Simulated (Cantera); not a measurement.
An adiabatic, constant-pressure homogeneous reactor starts with CH4 : CO : O2 : N2 : H2O = 1 : 0.63 : 4.37 : 16.4 : 2.7 (molar parts), equivalence ratio 0.53, at 1498 K and 2330 Torr. Integrator tolerance rtol = 1e-08.

Detailed kinetics in Cantera: GRI-Mech 3.0 (53 species, 325 reactions).

Question: What does this change do: 0.03 parts H2 added?

Answer: 
| quantity | before | after |
|---|---|---|
| time of steepest temperature rise | 0.442 ms | 0.383 ms |
| temperature at 10.0 s | 2386 K | 2391 K |
| equilibrium temperature | 2386 K | 2391 K |
| x(CH4) at 10.0 s | <1e-12 (gas-phase equilibrium <1e-12) | <1e-12 (gas-phase equilibrium <1e-12) |
| x(CO) at 10.0 s | 0.00254 (gas-phase equilibrium 0.00254) | 0.00262 (gas-phase equilibrium 0.00262) |
| x(O2) at 10.0 s | 0.0767 (gas-phase equilibrium 0.0767) | 0.0760 (gas-phase equilibrium 0.0760) |
| x(HO2) at 10.0 s | 8.85e-6 (gas-phase equilibrium 8.85e-6) | 8.93e-6 (gas-phase equilibrium 8.93e-6) |
| x(CH2CO) at 10.0 s | <1e-12 (gas-phase equilibrium <1e-12) | <1e-12 (gas-phase equilibrium <1e-12) |
| x(H2O2) at 10.0 s | 4.88e-7 (gas-phase equilibrium 4.88e-7) | 4.94e-7 (gas-phase equilibrium 4.94e-7) |
| x(C2H4) at 10.0 s | <1e-12 (gas-phase equilibrium <1e-12) | <1e-12 (gas-phase equilibrium <1e-12) |
